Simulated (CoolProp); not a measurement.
The fluid at 293.15 K and 2.98 MPa (liquid) is heated at constant pressure to 470.9 K. The same conditions are run with several fluids, on thermodynamics alone (safety and materials aside).

Computed with CoolProp (reference Helmholtz-energy equation of state of each fluid (R1224YDZ: Akasaka 2023; R152A: Outcalt 1996; R115: Lemmon 2016; 1-butene: Lemmon 2005; propylene glycol: Eisenbach 2021)).

```csv
fluid,heat (kJ/kg),final phase,final density (kg/m³)
R1224YDZ,302,gas,151
R152A,[?],gas,57.4
R115,240,gas,[?]
1-butene,656,gas,53.2
propylene glycol,524,liquid,[?]
```

Task: What belongs in the gaps?

Result: 
- R152A, heat (kJ/kg): 489
- R115, final density (kg/m³): 133
- propylene glycol, final density (kg/m³): 886
